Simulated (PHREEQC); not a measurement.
PHREEQC input (ion-association model, phreeqc.dat):

```
SOLUTION 1
  temp 25
  units mmol/kgw
  pH 7 charge
  P 10
  Na 10.2
  Cl 0.2
END
```

Output (species under 1e-08 mol/kgw left out):

```
Initial solution 1.

-----------------------------Solution composition------------------------------

	Elements           Molality       Moles

	Cl                2.000e-04   2.000e-04
	Na                1.020e-02   1.020e-02
	P                 1.000e-02   1.000e-02

----------------------------Description of solution----------------------------

                                       pH  =   4.727      Charge balance
                                       pe  =   4.000
    Specific Conductance (µS/cm,  25°C)  = 792
                        Density (g/cm³)  =   0.99793
                               Volume (L)  =   1.00329
                        Activity of water  =   1.000
                 Ionic strength (mol/kgw)  =   1.026e-02
                       Mass of water (kg)  =   1.000e+00
                 Total alkalinity (eq/kg)  =  -1.600e-12
                       Temperature (°C)  =  25.00
                  Electrical balance (eq)  =   4.511e-12
 Percent error, 100*(Cat-|An|)/(Cat+|An|)  =   0.00
                               Iterations  =   9
                                  Total H  = 1.110324e+02
                                  Total O  = 5.554622e+01

----------------------------Distribution of species----------------------------

                                               Log       Log       Log    mole V
   Species          Molality    Activity  Molality  Activity     Gamma  cm³/mol

   H+              2.055e-05   1.875e-05    -4.687    -4.727    -0.040      0.00
   H2O             5.551e+01   9.997e-01     1.744    -0.000     0.000     18.07
Cl            2.000e-04
   Cl-             2.000e-04   1.799e-04    -3.699    -3.745    -0.046     18.14
Na            1.020e-02
   Na+             1.020e-02   9.203e-03    -1.991    -2.036    -0.045     -1.38
   NaHPO4-         5.899e-07   5.333e-07    -6.229    -6.273    -0.044     34.20
P             1.000e-02
   H2PO4-          9.930e-03   8.977e-03    -2.003    -2.047    -0.044     33.28
   HPO4-2          4.469e-05   2.972e-05    -4.350    -4.527    -0.177      6.97
   H3PO4           2.473e-05   2.479e-05    -4.607    -4.606     0.001     47.41
   NaHPO4-         5.899e-07   5.333e-07    -6.229    -6.273    -0.044     34.20

------------------------------Saturation indices-------------------------------

  Phase               SI** log IAP   log K(298 K,   1 atm)

  H2(g)           -17.50    -20.60   -3.10  H2
  H2O(g)           -1.50     -0.00    1.50  H2O
  Halite           -7.35     -5.78    1.57  NaCl
  O2(g)           -48.28    -51.17   -2.89  O2

**For a gas, SI = log10(fugacity). Fugacity = pressure * phi / 1 atm.
  For ideal gases, phi = 1.
```

Precipitation was switched off in this run. Species that the database lacks are ignored. Rows of some solids may be left out of the saturation table. The pe isn't typed and stays at its default of 4, so the indices of metals, sulfur and redox gases mean little.
